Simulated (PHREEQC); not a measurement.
PHREEQC input (ion-association model, phreeqc.dat):

```
SOLUTION_SPECIES
  CO3-2 + 10 H+ + 8 e- = CH4 + 3 H2O  # shut off: no methane
    -log_k -100
    -delta_h 0
    -analytic -100
SOLUTION 1
  temp 25
  units mol/kgw
  pH 7 charge
END
SELECTED_OUTPUT 1
  -reset false
  -pH true
  -pe true
  -ionic_strength true
  -water true
  -totals C Mn C(-4) C(4) Mn(2) Mn(3)
  -molalities H+ Mn+2 CO3-2 OH- O2 HCO3- CO2 (CO2)2 MnOH+ Mn(OH)3-
    MnCO3 MnHCO3+ Mn+3
  -equilibrium_phases Rhodochrosite Pyrochroite
PRINT
  -reset false
USE solution 1
EQUILIBRIUM_PHASES 1
  Rhodochrosite 0 0.1
  Pyrochroite 0 0
  CO2(g) -5 10
END
# ... the last block is repeated for the other 10 points of log pCO2 (atm)
```

Selected output (columns that matter, 11 of 11 rows; log pCO2 (atm) added in front):

```
log pCO2 (atm)	pH	mu	C	Mn	m_H+	m_Mn+2	m_OH-	m_HCO3-	m_CO2	m_MnHCO3+	Rhodochrosite
-5	8.3721	5.9104e-05	3.7366e-05	2.027e-05	4.283e-09	1.9506e-05	2.4056e-06	3.5969e-05	3.4027e-07	6.0344e-08	0.09998
-4.5	8.0472	8.3656e-05	5.6009e-05	2.8511e-05	9.0638e-09	2.7717e-05	1.1405e-06	5.3925e-05	1.076e-06	1.2771e-07	0.099971
-4	7.7177	0.00012148	8.4492e-05	4.1225e-05	1.9396e-08	4.0311e-05	5.3522e-07	8.0024e-05	3.4027e-06	2.733e-07	0.099959
-3.5	7.3868	0.00017823	0.00013049	6.0351e-05	4.1666e-08	5.914e-05	2.5045e-07	0.00011841	1.076e-05	5.8715e-07	0.09994
-3	7.0555	0.00026268	0.00021118	8.8945e-05	8.961e-08	8.7069e-05	1.1719e-07	0.0001752	3.4026e-05	1.2629e-06	0.099911
-2.5	6.7245	0.00038819	0.0003705	0.00013172	1.9274e-07	0.0001284	5.4902e-08	0.00025953	0.00010759	2.7169e-06	0.099868
-2	6.394	0.00057486	0.00073187	0.00019596	4.1441e-07	0.00018951	2.5771e-08	0.00038518	0.00034021	5.8429e-06	0.099804
-1.5	6.0642	0.00085308	0.001662	0.00029302	8.9028e-07	0.00027986	1.2129e-08	0.0005731	0.0010757	1.2557e-05	0.099707
-1	5.7354	0.0012688	0.0042833	0.00044085	1.91e-06	0.0004133	5.7288e-09	0.00085542	0.0033999	2.6954e-05	0.099559
-0.5	5.4081	0.0018917	0.012081	0.00066829	4.0886e-06	0.00060996	2.7187e-09	0.0012817	0.010737	5.774e-05	0.099332
0	5.0832	0.0028269	0.035912	0.0010221	8.7152e-06	0.00089832	1.2992e-09	0.0019285	0.033818	0.00012321	0.098978
```
